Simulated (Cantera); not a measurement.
A perfectly stirred reactor is fed with C2H6 : O2 : N2 = 1 : 6.14 : 20.3 (molar parts), equivalence ratio 0.57, at 17.0 bar; it is adiabatic with a 300 K inlet, and is followed from long to short residence time, starting on the burning branch (τ in s: 0.13, 0.044, 0.015, 0.0054, 0.0019, 0.00066, 0.00023, 8.1e-05, 2.8e-05, 9.9e-06, 3.5e-06).

Detailed kinetics in Cantera: GRI-Mech 3.0 (53 species, 325 reactions). The pressure lies above the range GRI-Mech 3.0 was tuned for (to about 10 atm).

### Question
What does this change do: inlet temperature 300 to 450 K?

### Answer
```tsv
quantity	before	after
blow-out, bracketed by the residence times tried	burning at 0.230 ms, out at 81.0 µs	burning at 81.0 µs, out at 28.0 µs
x(C2H6) at τ = 0.130 s	3.93e-7	1.78e-7
x(O2) at τ = 0.130 s	0.0945	0.0943
x(O) at τ = 0.130 s	7.68e-6	1.87e-5
x(H2O2) at τ = 0.130 s	1.24e-7	1.68e-7
x(C2H) at τ = 0.130 s	1.70e-10	2.03e-10
x(C2H6) at τ = 0.660 ms	2.99e-5	1.56e-5
x(O2) at τ = 0.660 ms	0.0964	0.0955
x(O) at τ = 0.660 ms	8.04e-5	0.000128
x(H2O2) at τ = 0.660 ms	9.83e-7	7.24e-7
x(C2H) at τ = 0.660 ms	8.22e-9	1.47e-8
```

### Question
What does this change do: C2H6 1 to 1.5 parts?

### Answer
```json
[
 {"quantity": "blow-out, bracketed by the residence times tried", "before": "burning at 0.230 ms, out at 81.0 µs", "after": "burning at 28.0 µs, out at 9.90 µs"},
 {"quantity": "x(C2H6) at τ = 0.130 s", "before": "3.93e-7", "after": "2.40e-8"},
 {"quantity": "x(O2) at τ = 0.130 s", "before": "0.0945", "after": "0.0293"},
 {"quantity": "x(O) at τ = 0.130 s", "before": "7.68e-6", "after": "0.000168"},
 {"quantity": "x(H2O2) at τ = 0.130 s", "before": "1.24e-7", "after": "4.42e-7"},
 {"quantity": "x(C2H) at τ = 0.130 s", "before": "1.70e-10", "after": "4.93e-10"},
 {"quantity": "x(C2H6) at τ = 0.660 ms", "before": "2.99e-5", "after": "3.96e-6"},
 {"quantity": "x(O2) at τ = 0.660 ms", "before": "0.0964", "after": "0.0323"},
 {"quantity": "x(O) at τ = 0.660 ms", "before": "8.04e-5", "after": "0.000327"},
 {"quantity": "x(H2O2) at τ = 0.660 ms", "before": "9.83e-7", "after": "6.43e-7"},
 {"quantity": "x(C2H) at τ = 0.660 ms", "before": "8.22e-9", "after": "7.14e-8"}
]
```
